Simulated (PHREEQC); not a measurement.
Buffer: an equilibrium model

Consider water at 20 °C with 0.035 mol/kgw NaHCO3, 0.0014 mol/kgw Na2SO4 and 0.004 mol/kgw KCl. Closed to the air; pH follows from the charge balance.

Computed with PHREEQC (Pitzer model, pitzer.dat).

Problem. Give the saturation index SI = log(IAP/K) of Thenardite (Na2SO4), Nahcolite (NaHCO3), Natron (Na2CO3:10H2O), Mirabilite (Na2SO4:10H2O), Halite (NaCl), Kalicinite (KHCO3), before anything precipitates. Which could form?

Solution. Thenardite -5.94; Nahcolite -2.63; Natron -5.85; Mirabilite -4.76; Halite -5.54; Kalicinite -4.46. All of them are undersaturated. (pH 8.19.)
